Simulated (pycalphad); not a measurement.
CALPHAD calculation (pycalphad, COST 507 light-alloy database (1999)), 1 atm. The data set is of 1999 and partly superseded. Diffusion is slow at the low end, where real alloys seldom reach equilibrium.

Molar enthalpy of Zr-17.65Si (at.%) in equilibrium (SER reference):

```
T (°C)  H (kJ/mol)          phases
------  ----------  --------------
2527         83.31          liquid
2327         75.40          liquid
2127         67.50          liquid
2027         63.55          liquid
1927         59.60          liquid
1727         37.71  liquid + SIZR2
1527          4.81     SIZR3 + bcc
1427          1.29     SIZR3 + bcc
1327         -2.17     SIZR3 + bcc
1127         -8.89     SIZR3 + bcc
927         -15.35     SIZR3 + bcc
727         -22.98     SIZR3 + hcp
527         -29.18     SIZR3 + hcp
327         -35.01     SIZR3 + hcp
```

Cooling from 1927 °C to 1527 °C, across the freezing range, releases 54.8 kJ/mol, or 684 J/g. The slope is 40 J/(mol K) in the liquid and 35 J/(mol K) just below the solidus, where it includes any heat of precipitation. Liquidus 1875 °C, solidus 1541 °C. Changes were sought between steps of 100 K, so a narrower field can be missed.

Database names, with the compositions (at.%) that they take in these runs: SIZR2: Zr 67 Si 33; SIZR3: Zr 75 Si 25.
